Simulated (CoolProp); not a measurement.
The fluid at 293.15 K and 1.01 MPa (stagnation) flows isentropically through a choked orifice. The same conditions are run with several fluids, on thermodynamics alone (safety and materials aside).

Model: reference Helmholtz-energy equation of state of each fluid (CH3F (R41): Lemmon 2006; normal hydrogen: Leachman 2009; R1123: Akasaka 2020; dry air: Lemmon 2000), in CoolProp. Blends and air are pseudo-pure fits.

Question: Rank CH3F (R41), normal hydrogen, R1123, dry air by throat to inlet pressure ratio, highest first.

Answer: R1123 (0.586), CH3F (R41) (0.549), dry air (0.527), normal hydrogen (0.524)

| fluid | mass flux (kg/(m² s)) | throat temperature (K) |
|---|---|---|
| CH3F (R41) | 2630 | 254.9 |
| normal hydrogen | 630 | 242.8 |
| R1123 | 3920 | 271.4 |
| dry air | 2390 | 243.8 |
